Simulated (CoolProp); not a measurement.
A single-stage vapour-compression cycle with R1234ze(E): evaporating at 318.15 K (dew point), condensing at 368.15 K (bubble point), superheat 2 K, subcooling 8 K, compressor efficiency 0.65, no pressure losses. Each further row changes one setting.

Computed with CoolProp (reference Helmholtz-energy equation of state, Thol 2016).

```
case                              cooling COP  pressure ratio  discharge temperature (K)  refrigerating effect (kJ/kg)  volumetric capacity (kJ/m³)
--------------------------------  -----------  --------------  -------------------------  ----------------------------  ---------------------------
as stated                                2.77            3.13                      377.7                          86.2                         3980
evaporating temperature 323.15 K         3.25            2.75                      377.1                          89.0                         4700
condensing temperature 363.15 K          3.31            2.83                      371.9                          94.8                         4370
subcooling 13 K                          3.06            3.13                      377.7                          95.2                         4390
superheat 12 K                           2.88            3.13                      386.3                          96.9                         4210
compressor efficiency 0.55               2.35            3.13                      381.2                          86.2                         3980
```
